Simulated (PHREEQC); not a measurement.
Part of a PHREEQC output (ion-association model, phreeqc.dat) (species under 1e-09 mol/kgw left out):

```
Initial solution 1.

-----------------------------Solution composition------------------------------

	Elements           Molality       Moles

	B                 2.310e-01   2.310e-01
	Cl                8.100e-05   8.100e-05
	F                 4.706e-02   4.706e-02
	Na                1.100e-02   1.100e-02
	Si                5.100e-04   5.100e-04

----------------------------Description of solution----------------------------

                                       pH  =   2.567      Charge balance
                                       pe  =   4.000
    Specific Conductance (µS/cm,  84°C)  = 3948
                        Density (g/cm³)  =   0.97511
                               Volume (L)  =   1.04091
                        Activity of water  =   0.996
                 Ionic strength (mol/kgw)  =   1.404e-02
                       Mass of water (kg)  =   1.000e+00
                 Total alkalinity (eq/kg)  =  -3.614e-02
                       Temperature (°C)  =  84.00
                  Electrical balance (eq)  =  -3.083e-14
 Percent error, 100*(Cat-|An|)/(Cat+|An|)  =  -0.00
                               Iterations  =   8
                                  Total H  = 1.116860e+02
                                  Total O  = 5.617245e+01

----------------------------Distribution of species----------------------------

                                               Log       Log       Log    mole V
   Species          Molality    Activity  Molality  Activity     Gamma  cm³/mol

   H+              3.044e-03   2.711e-03    -2.517    -2.567    -0.050      0.00
   H2O             5.551e+01   9.957e-01     1.744    -0.002     0.000     18.59
B             2.310e-01
   H3BO3           2.174e-01   2.181e-01    -0.663    -0.661     0.001     41.86
   BF4-            6.663e-03   5.821e-03    -2.176    -2.235    -0.059     (0)
   BF2(OH)2-       4.905e-03   4.286e-03    -2.309    -2.368    -0.059     (0)
   BF3OH-          1.952e-03   1.706e-03    -2.709    -2.768    -0.059     (0)
   BF(OH)3-        5.465e-05   4.774e-05    -4.262    -4.321    -0.059     (0)
   H2BO3-          1.302e-07   1.137e-07    -6.885    -6.944    -0.059     (0)
Cl            8.100e-05
   Cl-             8.100e-05   7.065e-05    -4.092    -4.151    -0.059     17.30
F             4.706e-02
   BF4-            6.663e-03   5.821e-03    -2.176    -2.235    -0.059     (0)
   BF2(OH)2-       4.905e-03   4.286e-03    -2.309    -2.368    -0.059     (0)
   HF              4.289e-03   4.303e-03    -2.368    -2.366     0.001     13.95
   BF3OH-          1.952e-03   1.706e-03    -2.709    -2.768    -0.059     (0)
   F-              3.768e-04   3.282e-04    -3.424    -3.484    -0.060     -2.77
   BF(OH)3-        5.465e-05   4.774e-05    -4.262    -4.321    -0.059     (0)
   HF2-            6.841e-06   5.977e-06    -5.165    -5.224    -0.059     22.29
   NaF             1.814e-06   1.819e-06    -5.741    -5.740     0.001      8.49
   SiF6-2          9.640e-07   5.708e-07    -6.016    -6.244    -0.228     42.20
Na            1.100e-02
   Na+             1.100e-02   9.633e-03    -1.959    -2.016    -0.058      0.26
   NaF             1.814e-06   1.819e-06    -5.741    -5.740     0.001      8.49
Si            5.100e-04
   H4SiO4          5.090e-04   5.107e-04    -3.293    -3.292     0.001     49.25
   SiF6-2          9.640e-07   5.708e-07    -6.016    -6.244    -0.228     42.20

------------------------------Saturation indices-------------------------------

  Phase               SI** log IAP   log K(357 K,   1 atm)

  Chalcedony       -0.31     -3.29   -2.98  SiO2
  H2(g)           -13.37    -16.50   -3.12  H2
  H2O(g)           -0.27     -0.00    0.26  H2O
  Halite           -7.78     -6.17    1.61  NaCl
  O2(g)           -40.39    -43.50   -3.11  O2
  Quartz           -0.03     -3.29   -3.26  SiO2
  SiO2(a)          -0.98     -3.29   -2.31  SiO2

**For a gas, SI = log10(fugacity). Fugacity = pressure * phi / 1 atm.
  For ideal gases, phi = 1.
```

Q: What share of the B does its main species hold, and what mean charge does dissolved B carry?

A: H3BO3 holds 94 % of the B; over all its species the charge per B is -0.06.

This is a speciation only: nothing precipitates in the calculation. Constants without temperature data keep their 25 °C values here. SiF6-2 is the database's only silicon fluoride. Real BF4- forms and hydrolyses slowly; the run takes it at equilibrium. Rows of some solids may be left out of the saturation table. The pe isn't typed and stays at its default of 4, so the indices of metals, sulfur and redox gases mean little. The printed conductance leaves out ions that have no diffusion coefficient in the database. Solids whose constants lack an enthalpy keep their 25 °C log K in the table.
